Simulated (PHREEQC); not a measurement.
Part of a PHREEQC output (ion-association model, wateq4f.dat) (species under 1e-09 mol/kgw left out):

```
Initial solution 1.

-----------------------------Solution composition------------------------------

	Elements           Molality       Moles

	F                 1.065e-02   1.065e-02
	Na                5.400e-05   5.400e-05
	Si                1.600e-03   1.600e-03

----------------------------Description of solution----------------------------

                                       pH  =   2.539      Charge balance
                                       pe  =   4.000
                        Activity of water  =   1.000
                 Ionic strength (mol/kgw)  =   4.416e-03
                       Mass of water (kg)  =   1.000e+00
                 Total alkalinity (eq/kg)  =  -1.060e-02
                       Temperature (°C)  =  25.00
                  Electrical balance (eq)  =   3.071e-12
 Percent error, 100*(Cat-|An|)/(Cat+|An|)  =   0.00
                               Iterations  =  10
                                  Total H  = 1.110192e+02
                                  Total O  = 5.550752e+01

----------------------------Distribution of species----------------------------

                                               Log       Log       Log    mole V
   Species          Molality    Activity  Molality  Activity     Gamma  cm³/mol

   H+              3.089e-03   2.894e-03    -2.510    -2.539    -0.028      0.00
   H2O             5.551e+01   9.999e-01     1.744    -0.000     0.000     18.07
F             1.065e-02
   HF              2.384e-03   2.386e-03    -2.623    -2.622     0.000     (0)
   SiF6-2          1.273e-03   9.608e-04    -2.895    -3.017    -0.122     (0)
   F-              5.912e-04   5.499e-04    -3.228    -3.260    -0.031     (0)
   H2F2            1.483e-05   1.484e-05    -4.829    -4.829     0.000     (0)
   HF2-            5.414e-06   5.035e-06    -5.267    -5.298    -0.031     (0)
   NaF             1.589e-08   1.591e-08    -7.799    -7.798     0.000     (0)
Na            5.400e-05
   Na+             5.398e-05   5.028e-05    -4.268    -4.299    -0.031     (0)
   NaF             1.589e-08   1.591e-08    -7.799    -7.798     0.000     (0)
Si            1.600e-03
   SiF6-2          1.273e-03   9.608e-04    -2.895    -3.017    -0.122     (0)
   H4SiO4          3.270e-04   3.273e-04    -3.486    -3.485     0.000     (0)

------------------------------Saturation indices-------------------------------

  Phase               SI** log IAP   log K(298 K,   1 atm)

  Chalcedony        0.07     -3.48   -3.55  SiO2
  Cristobalite      0.10     -3.48   -3.59  SiO2
  H2(g)           -13.08    -16.23   -3.15  H2
  H2O(g)           -1.51     -0.00    1.51  H2O
  O2(g)           -57.03    -59.93   -2.89  O2
  Quartz            0.50     -3.48   -3.98  SiO2
  Silicagel        -0.47     -3.48   -3.02  SiO2
  SiO2(a)          -0.77     -3.48   -2.71  SiO2

**For a gas, SI = log10(fugacity). Fugacity = pressure * phi / 1 atm.
  For ideal gases, phi = 1.
```

### Question
What share of the Si does its main species hold, and what mean charge does dissolved Si carry?

### Answer
SiF6-2 holds 80 % of the Si; over all its species the charge per Si is -1.59.

No solid was allowed to form. Saturation is exceeded, for instance for Quartz (slow to form), Chalcedony (slow to form); the values hold only as long as no solid forms. SiF6-2 is the database's only silicon fluoride. Rows of some solids may be left out of the saturation table. The pe isn't typed and stays at its default of 4, so the indices of metals, sulfur and redox gases mean little.
